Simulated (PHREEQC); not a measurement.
PHREEQC input (ion-association model, phreeqc.dat):

```
SOLUTION 1
  temp 25
  units mol/kgw
  pH 7 charge
  P 0.066
  Na 0.0703
END
```

Output (species under 1e-10 mol/kgw left out):

```
Initial solution 1.

-----------------------------Solution composition------------------------------

	Elements           Molality       Moles

	Na                7.030e-02   7.030e-02
	P                 6.600e-02   6.600e-02

----------------------------Description of solution----------------------------

                                       pH  =   5.738      Charge balance
                                       pe  =   4.000
    Specific Conductance (µS/cm,  25°C)  = 4949
                        Density (g/cm³)  =   1.00301
                               Volume (L)  =   1.00499
                        Activity of water  =   0.998
                 Ionic strength (mol/kgw)  =   7.416e-02
                       Mass of water (kg)  =   1.000e+00
                 Total alkalinity (eq/kg)  =   4.300e-03
                       Temperature (°C)  =  25.00
                  Electrical balance (eq)  =  -9.982e-15
 Percent error, 100*(Cat-|An|)/(Cat+|An|)  =  -0.00
                               Iterations  =   8
                                  Total H  = 1.111401e+02
                                  Total O  = 5.577022e+01

----------------------------Distribution of species----------------------------

                                               Log       Log       Log    mole V
   Species          Molality    Activity  Molality  Activity     Gamma  cm³/mol

   H+              2.183e-06   1.828e-06    -5.661    -5.738    -0.077      0.00
   OH-             7.047e-09   5.523e-09    -8.152    -8.258    -0.106     -3.80
   H2O             5.551e+01   9.977e-01     1.744    -0.001     0.000     18.07
Na            7.030e-02
   Na+             7.007e-02   5.622e-02    -1.154    -1.250    -0.096     -1.15
   NaHPO4-         2.296e-04   1.850e-04    -3.639    -3.733    -0.094     38.85
P             6.600e-02
   H2PO4-          6.167e-02   4.971e-02    -1.210    -1.304    -0.094     33.52
   HPO4-2          4.086e-03   1.688e-03    -2.389    -2.773    -0.384      7.62
   NaHPO4-         2.296e-04   1.850e-04    -3.639    -3.733    -0.094     38.85
   H3PO4           1.315e-05   1.338e-05    -4.881    -4.874     0.007     47.41
   PO4-3           3.467e-09   4.163e-10    -8.460    -9.381    -0.921    -21.27

------------------------------Saturation indices-------------------------------

  Phase               SI** log IAP   log K(298 K,   1 atm)

  H2(g)           -19.52    -22.63   -3.10  H2
  H2O(g)           -1.50     -0.00    1.50  H2O
  O2(g)           -44.24    -47.13   -2.89  O2

**For a gas, SI = log10(fugacity). Fugacity = pressure * phi / 1 atm.
  For ideal gases, phi = 1.
```

No solid was allowed to form. Complexes and solids missing from the database can't appear. Rows of some solids may be left out of the saturation table. The pe isn't typed and stays at its default of 4, so the indices of metals, sulfur and redox gases mean little.
